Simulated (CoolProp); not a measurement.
Model: reference Helmholtz-energy equation of state, Akasaka 2012, in CoolProp.

Question: For CF3OCH3 (HFE-143m), give the phase and the density (kg/m³), cp (kJ/(kg K)) at 361.9 K and 3000 kPa.

Answer: 
- 361.9 K and 3000 kPa: liquid; density 807, cp 2.17
